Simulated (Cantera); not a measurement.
An isothermal, constant-pressure homogeneous reactor starts with C2H6 : O2 : N2 = 0.003 : 0.044 : 1 (molar parts), equivalence ratio 0.24, at 1123 K and 180000 Pa.

Detailed kinetics in Cantera: GRI-Mech 3.0 (53 species, 325 reactions).

One state of this run: x C2H6 = <1e-12; x O2 = 0.0320; x H2 = 5.38e-7; x CH2O = <1e-12; x CH3 = <1e-12; x H2O = 0.00858; x H2O2 = 1.90e-8. x: mole fraction; the columns are a selection and need not sum to one.

Task: Which value of t (s) does it belong to?
A. 0.543
B. 0.00443
C. 20.0
D. 0.163

Result: D, 0.163
